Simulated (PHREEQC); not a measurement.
Predominance of Cu at 25 °C: total Cu 0.0009 mol/kgw, S(6) 0.041, in an inert sodium salt; pH is set by adding NaOH or an inert acid, and the ionic strength runs from 0.23 to 0.40 mol/kgw over the map. No CO2 enters from the air. The second axis is pe, inside the stability field of water, with full redox equilibrium. The run lets Tenorite, Brochantite, Antlerite, Covellite, Chalcanthite, CuMetal, Cuprite, Chalcocite precipitate or redissolve, and no other solid.  Each point names the form that holds most of the Cu.

The numbers come from PHREEQC with the ion-association model, wateq4f.dat.

Task: Which form predominates at each of these points? (1) pH 13, pe -11.5 (Eh -0.68 V); (2) pH 13, pe -7 (Eh -0.41 V); (3) pH 10, pe 6.5 (Eh 0.38 V); (4) pH 3, pe 0.5 (Eh 0.03 V); (5) pH 9, pe 0.5 (Eh 0.03 V).

Result: (1) Chalcocite (solid); (2) CuMetal (solid); (3) Tenorite (solid); (4) Covellite (solid); (5) Cuprite (solid).

Phases and species missing from the database can't appear, and slow reactions may keep a real system off this map.
